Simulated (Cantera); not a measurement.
Input (Python, Cantera) and output of one run.

```python
import numpy as np
import cantera as ct

gas_names = """
    C CCL CCLF3 CCL2 CCL2F2 CCL3 CCL3F CCL4 CF CF2 CF3 CF4 CH CHCL CHCLF2 CHCL2F CHCL3 CHF3 CH2 CH2CLF
    CH2CL2 CH2F2 CH3 CH3CL CH3F CH4 C2 C2CL2 C2CL4 C2CL6 C2F2 C2F4 C2H C2HCL C2HF C2H2,acetylene
    C2H2,vinylidene C2H3,vinyl C2H4 C2H5 C2H6 C3 C3H3,propargyl C3H4,allene C3H4,propyne C3H4,cyclo-
    C3H5,allyl C3H6,propylene C3H6,cyclo- C3H7,n-propyl C3H7,i-propyl C3H8 C4 C4H2 C4H4,1,3-cyclo-
    C4H6,butadiene C4H6,2-butyne C4H6,cyclo- C4H8,1-butene C4H8,cis2-buten C4H8,tr2-butene
    C4H8,isobutene C4H8,cyclo- C4H9,n-butyl C4H9,i-butyl C4H9,s-butyl C4H9,t-butyl C4H10,isobutane
    C4H10,n-butane C5 C5H6,1,3cyclo- C5H8,cyclo- C5H10,1-pentene C5H10,cyclo- C5H11,pentyl
    C5H11,t-pentyl C5H12,n-pentane C5H12,i-pentane CH3C(CH3)2CH3 C6H2 C6H5,phenyl C6H6 C6H10,cyclo-
    C6H12,1-hexene C6H12,cyclo- C6H13,n-hexyl C7H7,benzyl C7H8 C7H14,1-heptene C7H15,n-heptyl
    C7H16,n-heptane C8H8,styrene C8H10,ethylbenz C8H16,1-octene C8H17,n-octyl C8H18,isooctane
    C8H18,n-octane C9H19,n-nonyl C10H8,naphthale C10H21,n-decyl C12H9,o-bipheny C12H10,bipheny CL CLF
    CLF3 CL2 F F2 H HCL HF H2 H2F2 H3F3 H4F4 H5F5 H6F6 H7F7
""".split()
cond_names = """
    C(gr) C6H6(L) C7H8(L) C8H18(L),n-octa
""".split()


def load(file, names, dense=False):
    # The tables refer to 1 bar. Condensed volumes are neglected.
    table = {s.name: s for s in ct.Species.list_from_file(file)}
    out = []
    for n in names:
        d = dict(table[n].input_data)
        d["thermo"] = dict(d["thermo"], **{"reference-pressure": 1e5})
        if dense:
            d["equation-of-state"] = {"model": "constant-volume", "density": "1e6 g/cm^3"}
        out.append(ct.Species.from_dict(d))
    return out


gas = ct.Solution(thermo="ideal-gas", species=load("nasa_gas.yaml", gas_names))
cond = {s.name: ct.Solution(thermo="fixed-stoichiometry", species=[s], name=s.name)
        for s in load("nasa_condensed.yaml", cond_names, dense=True)}
atoms = {
    'c-C4F8': {'C': 4, 'F': 8},
    'HCl': {'H': 1, 'CL': 1},
    'H2': {'H': 2},
}
top_T = {'C(gr)': 4500}  # K; cautious upper limits of use, not melting points


def equilibrate(T, P, feed):
    n = {}
    for name, mol in feed.items():
        for a, k in atoms[name].items():
            n[a] = n.get(a, 0.0) + k * mol
    gas.TPX = T, P, n
    mass = sum(n.values()) * gas.mean_molecular_weight
    gas.equilibrate("TP")
    valid = [c for c in cond.values() if c.min_temp <= T <= top_T.get(c.name, c.max_temp)]
    mix = ct.Mixture([(gas, mass / gas.mean_molecular_weight)] + [(c, 0.0) for c in valid])
    mix.T, mix.P = T, P
    mix.equilibrate("TP", solver="vcs", rtol=1e-11, max_steps=5000)
    return mix


results = []
feed = {'c-C4F8': 1, 'HCl': 0.095, 'H2': 5.3}  # mol
T = 1948  # K
P = 1.3  # Pa
mix = equilibrate(T, P, feed)
results.append((T, P, feed, dict(zip(mix.species_names, mix.species_moles))))
x = sorted(zip(gas.X, gas.species_names), reverse=True)
print(f"T = {T:g} K  P = {P:g} Pa  gas = {mix.phase_moles(0):.4g} mol")
print("   x: " + "  ".join(f"{s} {v:.3e}" for v, s in x if v > 1e-06))
print("   condensed (mol): " + ("  ".join(f"{mix.phase(i).name} {mix.phase_moles(i):.4g}"
      for i in range(1, mix.n_phases) if mix.phase_moles(i) > 1e-12) or "none"))
```

Result:

```
T = 1948 K  P = 1.3 Pa  gas = 9.875 mol
   x: HF 8.098e-01  H 9.271e-02  H2 8.751e-02  HCL 5.361e-03  CL 4.259e-03  F 2.840e-04  C2H2,acetylene 4.716e-05  CF 1.012e-06
   condensed (mol): C(gr) 3.999
```

Cantera equilibrium calculation (NASA polynomials, part measured and part estimated; ideal gas, pure solids and liquids). The feed counts by its element totals alone.
